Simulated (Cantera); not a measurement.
A perfectly stirred reactor is fed with C2H4 : O2 : N2 = 1 : 3.16 : 22.7 (molar parts), equivalence ratio 0.95, at 840000 Pa; it is adiabatic with a 400 K inlet, and is followed from long to short residence time, starting on the burning branch (τ in s: 0.17, 0.067, 0.027, 0.01, 0.0041, 0.0016, 0.00065, 0.00026, 0.0001, 4e-05, 1.6e-05, 6.2e-06).

Model: GRI-Mech 3.0 (53 species, 325 reactions), integrated in Cantera. GRI-Mech 3.0 was tuned for natural gas; its chemistry of ethylene as a main component is partial and can be far from experiment.

Task: What does this change do: C2H4 1 to 0.71 parts?

Result: 
```csv
quantity,before,after
"blow-out, bracketed by the residence times tried","burning at 0.260 ms, out at 0.100 ms","burning at 4.10 ms, out at 1.60 ms"
x(C2H4) at τ = 0.170 s,2.11e-6,9.84e-6
x(O2) at τ = 0.170 s,0.00613,0.0389
x(H2O2) at τ = 0.170 s,4.83e-8,8.33e-8
x(CH3) at τ = 0.170 s,1.35e-7,1.19e-7
x(C2H) at τ = 0.170 s,2.44e-9,1.05e-10
x(C2H4) at τ = 0.650 ms,8.91e-5,0.0267
x(O2) at τ = 0.650 ms,0.0108,0.119
x(H2O2) at τ = 0.650 ms,5.40e-7,<1e-12
x(CH3) at τ = 0.650 ms,8.33e-6,<1e-12
x(C2H) at τ = 0.650 ms,7.14e-8,<1e-12
```
